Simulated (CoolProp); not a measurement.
The fluid at 293.15 K and 0.00486 MPa flows at 1.4 m/s in a round tube of 50 mm bore and 45 µm roughness, fully developed (64/Re and Nu = 3.66 if laminar; Colebrook and Gnielinski if turbulent). The same conditions are run with several fluids, on thermodynamics alone (safety and materials aside).

The numbers come from the reference Helmholtz-energy equation of state of each fluid (methanol: de Reuck 1993; benzene: Thol 2012; ethane: Bücker 2006; R125: Lemmon 2005; R1234ze(E): Thol 2016) in CoolProp.

| fluid | Reynolds number | Darcy friction factor | pressure drop (Pa/m) | heat-transfer coefficient (W/(m² K)) | mass flow (kg/h) |
|---|---|---|---|---|---|
| methanol | 474 | 0.135 | 0.170 | 1.07 | 0.635 |
| benzene | 1470 | 0.0436 | 0.133 | 0.744 | ? |
| ethane | ? | 0.140 | ? | ? | 0.594 |
| R125 | 1320 | 0.0487 | ? | 0.997 | 2.37 |
| R1234ze(E) | 1310 | 0.0487 | ? | 0.984 | 2.25 |

Question: Fill in the missing entries.

Answer: 
- benzene, mass flow (kg/h): 1.55
- ethane, Reynolds number: 457
- ethane, pressure drop (Pa/m): 0.165
- ethane, heat-transfer coefficient (W/(m² K)): 1.48
- R125, pressure drop (Pa/m): 0.228
- R1234ze(E), pressure drop (Pa/m): 0.218

Transport values come from each fluid's own correlations; those of R1234ze(E) are estimates that may be off by 10 % or more.
